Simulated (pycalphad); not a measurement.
Phase fractions of Al-1.321Si-0.6368C (wt.%)

All values are pycalphad results on the COST 507 light-alloy database (1999) (1 atm), not direct measurements. The data set is of 1999 and partly superseded. Phase fractions are per mole of atoms.

| T (°C) | LIQUID | AL4C3 | AL8SIC7 | FCC_A1 | AL4SIC4 | DIAMOND_A4 |
|---|---|---|---|---|---|---|
| 1577 | 0.979 | 0.021 | - | - | - | - |
| 1527 | 0.975 | 0.025 | - | - | - | - |
| 1477 | 0.972 | 0.028 | - | - | - | - |
| 1427 | 0.970 | 0.030 | - | - | - | - |
| 1377 | 0.969 | 0.031 | - | - | - | - |
| 1327 | 0.968 | 0.032 | - | - | - | - |
| 1277 | 0.967 | 0.033 | - | - | - | - |
| 1227 | 0.967 | 0.033 | - | - | - | - |
| 1177 | 0.967 | 0.033 | - | - | - | - |
| 1127 | 0.967 | 0.033 | - | - | - | - |
| 1077 | 0.967 | 0.033 | - | - | - | - |
| 1027 | 0.967 | 0.033 | - | - | - | - |
| 977 | 0.967 | 0.033 | - | - | - | - |
| 927 | 0.967 | 0.033 | - | - | - | - |
| 877 | 0.967 | 0.033 | - | - | - | - |
| 827 | 0.967 | 0.033 | - | - | - | - |
| 777 | 0.967 | 0.033 | - | - | - | - |
| 727 | 0.967 | 0.033 | - | - | - | - |
| 677 | 0.968 | - | 0.032 | - | - | - |
| 627 | 0.108 | - | 0.032 | 0.859 | - | - |
| 577 | - | - | - | 0.968 | 0.032 | - |
| 527 | - | - | - | 0.968 | 0.032 | - |
| 477 | - | - | - | 0.965 | 0.032 | 0.003 |
| 427 | - | - | - | 0.962 | 0.032 | 0.006 |
| 377 | - | - | 0.032 | 0.959 | - | 0.009 |
| 327 | - | - | 0.032 | 0.958 | - | 0.010 |
| 277 | - | - | 0.032 | 0.957 | - | 0.010 |
| 227 | - | - | 0.032 | 0.957 | - | 0.010 |

Database names, with the compositions (at.%) that they take in these runs: AL4C3: Al 57 C 43; AL8SIC7: Al 50 C 44 Si 6; AL4SIC4: Al 44 C 44 Si 11. FCC_A1 is fcc; DIAMOND_A4 is diamond (Si).
